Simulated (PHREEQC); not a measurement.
PHREEQC input (ion-association model, phreeqc.dat):

```
SOLUTION 1
  temp 4.8
  units mmol/kgw
  pH 7 charge
  Li 22
END
```

Output (species under 1e-08 mol/kgw left out):

```
Initial solution 1.

-----------------------------Solution composition------------------------------

	Elements           Molality       Moles

	Li                2.200e-02   2.200e-02

----------------------------Description of solution----------------------------

                                       pH  =  13.018      Charge balance
                                       pe  =   4.000
    Specific Conductance (µS/cm,   5°C)  = 2753
                        Density (g/cm³)  =   1.00063
                               Volume (L)  =   0.99990
                        Activity of water  =   0.999
                 Ionic strength (mol/kgw)  =   2.200e-02
                       Mass of water (kg)  =   1.000e+00
                 Total alkalinity (eq/kg)  =   2.200e-02
                       Temperature (°C)  =   4.80
                  Electrical balance (eq)  =  -4.376e-13
 Percent error, 100*(Cat-|An|)/(Cat+|An|)  =  -0.00
                               Iterations  =  11
                                  Total H  = 1.110344e+02
                                  Total O  = 5.552822e+01

----------------------------Distribution of species----------------------------

                                               Log       Log       Log    mole V
   Species          Molality    Activity  Molality  Activity     Gamma  cm³/mol

   OH-             2.200e-02   1.904e-02    -1.658    -1.720    -0.063     -5.42
   H2O             5.551e+01   9.993e-01     1.744    -0.000     0.000     18.02
Li            2.200e-02
   Li+             2.200e-02   1.930e-02    -1.658    -1.714    -0.057     -0.61

------------------------------Saturation indices-------------------------------

  Phase               SI** log IAP   log K(277 K,   1 atm)

  H2(g)           -34.06    -37.09   -3.03  H2
  H2O(g)           -2.06     -0.00    2.06  H2O
  O2(g)           -22.48    -25.19   -2.71  O2

**For a gas, SI = log10(fugacity). Fugacity = pressure * phi / 1 atm.
  For ideal gases, phi = 1.
```

Precipitation was switched off in this run. Constants without temperature data keep their 25 °C values here. Rows of some solids may be left out of the saturation table. The pe isn't typed and stays at its default of 4, so the indices of metals, sulfur and redox gases mean little. Solids whose constants lack an enthalpy keep their 25 °C log K in the table.
